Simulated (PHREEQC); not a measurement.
Part of a PHREEQC output (ion-association model, phreeqc.dat) (species under 1e-09 mol/kgw left out):

```
Initial solution 1.

-----------------------------Solution composition------------------------------

	Elements           Molality       Moles

	Al                1.660e-05   1.660e-05
	Na                1.380e-04   1.380e-04
	S(6)              1.229e-04   1.229e-04

----------------------------Description of solution----------------------------

                                       pH  =   4.235      Charge balance
                                       pe  =   4.000
    Specific Conductance (µS/cm,  25°C)  = 47
                        Density (g/cm³)  =   0.99706
                               Volume (L)  =   1.00297
                        Activity of water  =   1.000
                 Ionic strength (mol/kgw)  =   3.932e-04
                       Mass of water (kg)  =   1.000e+00
                 Total alkalinity (eq/kg)  =  -5.800e-05
                       Temperature (°C)  =  25.00
                  Electrical balance (eq)  =   3.524e-19
 Percent error, 100*(Cat-|An|)/(Cat+|An|)  =   0.00
                               Iterations  =  10
                                  Total H  = 1.110125e+02
                                  Total O  = 5.550671e+01

----------------------------Distribution of species----------------------------

                                               Log       Log       Log    mole V
   Species          Molality    Activity  Molality  Activity     Gamma  cm³/mol

   H+              5.955e-05   5.825e-05    -4.225    -4.235    -0.010      0.00
   H2O             5.551e+01   1.000e+00     1.744    -0.000     0.000     18.07
Al            1.660e-05
   Al+3            1.136e-05   9.317e-06    -4.945    -5.031    -0.086    -42.38
   AlSO4+          3.274e-06   3.201e-06    -5.485    -5.495    -0.010     (0)
   AlOH+2          1.738e-06   1.589e-06    -5.760    -5.799    -0.039    -27.80
   Al(OH)2+        2.186e-07   2.138e-07    -6.660    -6.670    -0.010     (0)
   Al(SO4)2-       1.125e-08   1.100e-08    -7.949    -7.959    -0.010     (0)
Na            1.380e-04
   Na+             1.379e-04   1.348e-04    -3.860    -3.870    -0.010     -1.49
   NaSO4-          7.509e-08   7.342e-08    -7.124    -7.134    -0.010     13.64
S(6)          1.229e-04
   SO4-2           1.189e-04   1.086e-04    -3.925    -3.964    -0.039     14.47
   AlSO4+          3.274e-06   3.201e-06    -5.485    -5.495    -0.010     (0)
   HSO4-           6.294e-07   6.153e-07    -6.201    -6.211    -0.010     40.27
   NaSO4-          7.509e-08   7.342e-08    -7.124    -7.134    -0.010     13.64
   Al(SO4)2-       1.125e-08   1.100e-08    -7.949    -7.959    -0.010     (0)

------------------------------Saturation indices-------------------------------

  Phase               SI** log IAP   log K(298 K,   1 atm)

  Al(OH)3(a)       -3.13      7.67   10.80  Al(OH)3
  Gibbsite         -0.44      7.67    8.11  Al(OH)3
  H2(g)           -16.52    -19.62   -3.10  H2
  H2O(g)           -1.50     -0.00    1.50  H2O
  O2(g)           -50.25    -53.14   -2.89  O2

**For a gas, SI = log10(fugacity). Fugacity = pressure * phi / 1 atm.
  For ideal gases, phi = 1.
```

Q: What share of the S does its main species hold, and what mean charge does dissolved S carry?

A: SO4-2 holds 97 % of the S; over all its species the charge per S is -1.91.

Precipitation was switched off in this run. Species that the database lacks are ignored. Rows of some solids may be left out of the saturation table. The pe isn't typed and stays at its default of 4, so the indices of metals, sulfur and redox gases mean little.
